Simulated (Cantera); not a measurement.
Gas mixture: NH3 : CH3OH = 0.79 : 0.57 (molar parts), at 7.11 atm, frozen composition.

Cantera's kinetic-theory transport with the Lennard-Jones parameters of GRI-Mech 3.0, ideal gas; thermal conductivity in the multicomponent form. Polar gases are described roughly by these parameters. The composition is frozen, though it would react at the higher temperatures.

D: mixture-averaged diffusion coefficient of that species in the mixture.

```tsv
T (K)	ρ (kg/m³)	cp (J/kg/K)	μ (µPa s)	λ (mW/m/K)	Pr	D (cm²/s) CH4	D (cm²/s) NO	D (cm²/s) OH
400	5.05	1886	13.6	(withheld)	0.700	0.0471	0.0447	0.0704
500	4.04	2116	17.1	(withheld)	0.706	0.0717	0.0674	0.106
600	3.37	2339	20.5	(withheld)	0.712	0.100	0.0936	0.146
700	2.89	2539	23.7	(withheld)	0.716	0.132	0.123	0.192
800	2.52	2711	26.8	(withheld)	0.719	0.168	0.155	0.242
900	2.24	2863	29.8	(withheld)	0.722	0.207	0.191	0.296
1000	2.02	3019	32.7	(withheld)	0.724	0.249	0.229	0.354
1100	1.84	3148	35.5	(withheld)	0.725	0.293	0.269	0.417
```

What belongs in the gaps?


- 400, λ (mW/m/K): 36.7
- 500, λ (mW/m/K): 51.2
- 600, λ (mW/m/K): 67.2
- 700, λ (mW/m/K): 84.1
- 800, λ (mW/m/K): 101
- 900, λ (mW/m/K): 118
- 1000, λ (mW/m/K): 136
- 1100, λ (mW/m/K): 154
